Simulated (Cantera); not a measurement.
Feed: 1 mol c-C4F8, 0.21 mol Si, 2.9 mol H2, 0.67 mol HCl, held at 1.00 bar.

Equilibrium computed with Cantera from the NASA thermochemical tables; the gas is ideal and each condensed phase is pure. Candidate condensed phases: C, C6H6, C7H8, C8H18, Si, SiC; 143 gas species. The feed counts by its element totals alone. The tables' values for SiF3 are old estimates; treat these amounts as uncertain. The numbers say what is thermodynamically allowed, not how fast it happens. All values below are at 2850 K.

Base state: HF 0.814, Cl 0.0755, F 0.0436, SiF4 0.0258, CF2 0.0250, HCl 0.00954, CF 0.00363, SiF3 0.000963 (mole fractions); condensed: C(graphite).

**Question.** What changes in the equilibrium state with this change: Si from 0.21 to 0.13 mol?

**Answer.** 
```tsv
species	before	after
HF	0.814	0.803
Cl	0.0755	0.0759
F	0.0436	0.0530
CF2	0.0250	0.0369
SiF4	0.0258	0.0158
CF4	0.000288	0.000630
SiF3	0.000963	0.000486
CF3	0.000351	0.000631
H2	7.14e-5	4.70e-5
C2F2	8.94e-6	1.32e-5
C(graphite), mol	3.77	3.66
```
